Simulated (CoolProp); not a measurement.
The fluid at 418.02 K and 0.108 MPa flows at 11 m/s in a round tube of 25 mm bore and 1.5 µm roughness, fully developed (64/Re and Nu = 3.66 if laminar; Colebrook and Gnielinski if turbulent). The same conditions are run with several fluids, on thermodynamics alone (safety and materials aside).

Computed with CoolProp (reference Helmholtz-energy equation of state of each fluid (CHF3 (R23): Penoncello 2003; ethane: Bücker 2006; methane: Setzmann 1991; nitrogen: Span 2000; CF4 (R14): Platzer 1990)). The equations of Platzer and Polt are older, rougher fits.

```csv
fluid,Reynolds number,Darcy friction factor,pressure drop (Pa/m),heat-transfer coefficient (W/(m² K)),mass flow (kg/h)
CHF3 (R23),29600,0.0237,125,(withheld),(withheld)
ethane,20300,0.0259,58.8,82.8,18.2
methane,9290,0.0316,38.1,59.5,9.69
nitrogen,10400,(withheld),64.5,(withheld),(withheld)
CF4 (R14),33000,(withheld),153,80.9,(withheld)
```

Problem. What belongs in the gaps?

Solution. 
- CHF3 (R23), heat-transfer coefficient (W/(m² K)): 64.4
- CHF3 (R23), mass flow (kg/h): 42.4
- nitrogen, Darcy friction factor: 0.0306
- nitrogen, heat-transfer coefficient (W/(m² K)): 41.4
- nitrogen, mass flow (kg/h): 16.9
- CF4 (R14), Darcy friction factor: 0.0231
- CF4 (R14), mass flow (kg/h): 53.2

Transport values come from each fluid's own correlations; those of CF4 (R14) are estimates that may be off by 10 % or more.
